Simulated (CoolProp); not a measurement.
The fluid at 298.15 K and 0.216 MPa is compressed adiabatically to 0.982 MPa with isentropic efficiency 0.8. The same conditions are run with several fluids, on thermodynamics alone (safety and materials aside).

Computed with CoolProp (reference Helmholtz-energy equation of state of each fluid (propylene: Lemmon 2013; dry air: Lemmon 2000; hydrogen sulfide: Lemmon 2006; CF3OCH3 (HFE-143m): Akasaka 2012; propyne: Polt 1992)). The equations of Platzer and Polt are older, rougher fits. Blends and air are pseudo-pure fits.

Question: Rank propylene, dry air, hydrogen sulfide, CF3OCH3 (HFE-143m), propyne by work (kJ/kg), highest first.

Answer: dry air (203), hydrogen sulfide (163), propyne (123), propylene (117), CF3OCH3 (HFE-143m) (45.9)

| fluid | final temperature (K) | final density (kg/m³) |
|---|---|---|
| propylene | 374.5 | 14.3 |
| dry air | 498.1 | 6.85 |
| hydrogen sulfide | 459.1 | 8.93 |
| CF3OCH3 (HFE-143m) | 355.6 | 38.4 |
| propyne | 380.3 | 13.5 |
